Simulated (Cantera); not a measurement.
**Ti(OiPr)4 + CH4 + N2 + H2 (titanium nitride, carbide and oxide coatings)**

Charge: 1 mol Ti(OiPr)4, 0.7 mol CH4, a varied amount of N2, 17 mol H2, held at 0.100 bar.

Cantera equilibrium calculation (NASA polynomials, part measured and part estimated; ideal gas, pure solids and liquids). Candidate condensed phases: C, C6H6, C7H8, C8H18, H2O, Ti, TiC, TiN, TiO, TiO2, Ti2O3, Ti3O5, Ti4O7; 139 gas species. The feed counts by its element totals alone. TiN, TiC: taken at fixed stoichiometry. Condensed phases not in the tables: solid solutions among these carbides, nitrides and lower oxides. The numbers say what is thermodynamically allowed, not how fast it happens.

Stable condensed phases:

```
T in K \ n(N2) in mol
         3.9 5.7 7.6 9.4  11  13  15  17  19  21  22  24
   2050    A   A   A   A   A   A   A   A   A   A   A   A
   1975    A   A   A   A   A   A   A   A   A   A   A   A
   1900    A   A   A   A   A   A   A   A   A   A   A   A
   1825    A   A   A   A   A   A   A   A   A   A   A   A
   1750    A   A   A   A   A   A   A   A   A   A   A   A
   1675    A   A   A   A   A   A   A   A   A   A   A   A
   1600    A   A   A   A   A   A   A   A   A   B   B   B
   1525    A   B   B   B   B   B   B   B   B   B   B   B
   1450    B   B   B   B   B   B   B   B   B   B   B   B
   1375    B   B   B   B   B   B   B   B   B   B   B   B
   1300    B   B   B   B   B   B   B   B   B   B   B   B
```

A: C + TiC; B: C + TiN.
